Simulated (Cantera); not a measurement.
Cantera run:

```python
import numpy as np
import cantera as ct

gas_names = [...]  # 91 gases of nasa_gas.yaml made of C, Cl, H
cond_names = """
    C(gr) C6H6(L) C7H8(L) C8H18(L),n-octa
""".split()


# ... load() reads the species with a 1 bar reference pressure and builds the phases ...
atoms = {
    'CCl4': {'C': 1, 'CL': 4},
    'CH4': {'C': 1, 'H': 4},
}
top_T = {'C(gr)': 4500}  # K; cautious upper limits of use, not melting points


# ... equilibrate(T, P, feed) seeds the gas with the atoms and calls Mixture.equilibrate('TP', solver="vcs", rtol=1e-11, max_steps=5000) ...
results = []
feed = {'CCl4': 1, 'CH4': 0.093}  # mol
P = 100000  # Pa
for T in [848, 1048, 1248, 1448, 1648, 1848, 2048, 2248, 2448, 2648, 2848]:
    mix = equilibrate(T, P, feed)
    results.append((T, P, feed, dict(zip(mix.species_names, mix.species_moles))))

top = {s: max(r[3][s] / sum(r[3][g] for g in gas_names) for r in results) for s in gas_names}
cols = sorted((s for s in top if top[s] > 1e-06), key=lambda s: -top[s])[:8]
seen = [c for c in cond_names if any(r[3].get(c, 0) > 1e-12 for r in results)]
print("log10 of partial pressures in bar; condensed amounts in mol")
print(f"{'T/K':>10s}" + "".join(f"{s[:9]:>10s}" for s in cols + seen))
for T, P, feed, n in results:
    ng = sum(n[g] for g in gas_names)
    print(f"{T:10.4g}" + "".join(f"{np.log10(max(n[s] / ng * P / 1e5, 1e-99)):10.3f}" for s in cols)
          + "".join(f"{n.get(c, 0):10.4g}" for c in seen))
```

Output:

```
log10 of partial pressures in bar; condensed amounts in mol
       T/K        CL       CL2       HCL      CCL4         H     C2CL2     C2HCL      CCL2     C(gr)
       848    -4.622    -0.100    -0.756    -1.521   -17.573   -10.849   -17.147   -12.831     1.029
      1048    -3.155    -0.083    -0.768    -2.544   -13.877    -8.323   -13.543   -10.003     1.087
      1248    -2.158    -0.085    -0.770    -3.252   -11.341    -6.620   -11.091    -8.093     1.092
      1448    -1.440    -0.099    -0.777    -3.782    -9.496    -5.401    -9.322    -6.721     1.093
      1648    -0.911    -0.144    -0.797    -4.245    -8.092    -4.513    -7.999    -5.715     1.093
      1848    -0.531    -0.252    -0.838    -4.748    -6.978    -3.891    -6.991    -4.996     1.092
      2048    -0.282    -0.455    -0.901    -5.382    -6.050    -3.509    -6.210    -4.533     1.091
      2248    -0.145    -0.760    -0.962    -6.177    -5.225    -3.334    -5.580    -4.290      1.09
      2448    -0.084    -1.123    -1.000    -7.057    -4.467    -3.298    -5.041    -4.193     1.089
      2648    -0.060    -1.488    -1.018    -7.916    -3.779    -3.325    -4.571    -4.168     1.089
      2848    -0.051    -1.824    -1.029    -8.700    -3.171    -3.373    -4.164    -4.169     1.088
```

Method: chemical equilibrium by Gibbs-energy minimisation in Cantera with the NASA 1993 tables (ideal gas, pure condensed phases). The tables' values for CCl are old estimates; treat these amounts as uncertain. Gases not in the tables: chlorinated aromatics.
